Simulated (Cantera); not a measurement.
A perfectly stirred reactor is fed with 6.18 % CO, 1.05 % H2, 5.19 % CH4, 18.4 % O2, 69.2 % N2, equivalence ratio 0.76, at 0.434 atm; it is adiabatic with a 300 K inlet, and is followed from long to short residence time, starting on the burning branch (τ in s: 0.025, 0.013, 0.0073, 0.004, 0.0022, 0.0012, 0.00064, 0.00035, 0.00019, 0.0001, 5.7e-05, 3.1e-05).

Cantera simulation using GRI-Mech 3.0 (53 species, 325 reactions); the numbers are that mechanism's predictions, not measurements.

x: mole fraction; the columns are a selection and need not sum to one.

```json
[
 {"τ (s)": "0.025", "T (K)": "1931", "x CO": "0.00830", "x H2": "0.00185", "x CH4": "1.28e-5", "x CH3": "3.20e-6", "x CH2O": "[?]", "x H2O2": "8.06e-8"},
 {"τ (s)": "0.013", "T (K)": "1895", "x CO": "0.0110", "x H2": "0.00253", "x CH4": "2.01e-5", "x CH3": "4.59e-6", "x CH2O": "[?]", "x H2O2": "1.06e-7"},
 {"τ (s)": "0.0073", "T (K)": "1856", "x CO": "0.0138", "x H2": "0.00325", "x CH4": "3.04e-5", "x CH3": "6.37e-6", "x CH2O": "[?]", "x H2O2": "1.37e-7"},
 {"τ (s)": "0.0040", "T (K)": "1808", "x CO": "0.0170", "x H2": "0.00410", "x CH4": "4.82e-5", "x CH3": "9.11e-6", "x CH2O": "[?]", "x H2O2": "1.83e-7"},
 {"τ (s)": "0.0022", "T (K)": "1753", "x CO": "0.0206", "x H2": "0.00500", "x CH4": "7.91e-5", "x CH3": "1.33e-5", "x CH2O": "[?]", "x H2O2": "2.51e-7"},
 {"τ (s)": "0.0012", "T (K)": "1690", "x CO": "0.0249", "x H2": "0.00591", "x CH4": "0.000138", "x CH3": "2.02e-5", "x CH2O": "[?]", "x H2O2": "3.54e-7"},
 {"τ (s)": "0.00064", "T (K)": "1614", "x CO": "0.0310", "x H2": "0.00677", "x CH4": "0.000268", "x CH3": "3.30e-5", "x CH2O": "[?]", "x H2O2": "5.24e-7"},
 {"τ (s)": "0.00035", "T (K)": "1524", "x CO": "0.0408", "x H2": "0.00754", "x CH4": "0.000607", "x CH3": "5.95e-5", "x CH2O": "[?]", "x H2O2": "8.05e-7"},
 {"τ (s)": "0.00019", "T (K)": "300", "x CO": "0.0618", "x H2": "0.0105", "x CH4": "0.0519", "x CH3": "<1e-12", "x CH2O": "<1e-12", "x H2O2": "<1e-12"},
 {"τ (s)": "0.00010", "T (K)": "300", "x CO": "0.0618", "x H2": "0.0105", "x CH4": "0.0519", "x CH3": "<1e-12", "x CH2O": "<1e-12", "x H2O2": "<1e-12"},
 {"τ (s)": "5.7e-5", "T (K)": "300", "x CO": "0.0618", "x H2": "0.0105", "x CH4": "0.0519", "x CH3": "<1e-12", "x CH2O": "<1e-12", "x H2O2": "<1e-12"},
 {"τ (s)": "3.1e-5", "T (K)": "300", "x CO": "0.0618", "x H2": "0.0105", "x CH4": "0.0519", "x CH3": "<1e-12", "x CH2O": "<1e-12", "x H2O2": "<1e-12"}
]
```

Q: Complete the blanks.

A: 
- 0.025, x CH2O: 1.93e-6
- 0.013, x CH2O: 2.92e-6
- 0.0073, x CH2O: 4.23e-6
- 0.0040, x CH2O: 6.30e-6
- 0.0022, x CH2O: 9.56e-6
- 0.0012, x CH2O: 1.51e-5
- 0.00064, x CH2O: 2.61e-5
- 0.00035, x CH2O: 5.03e-5
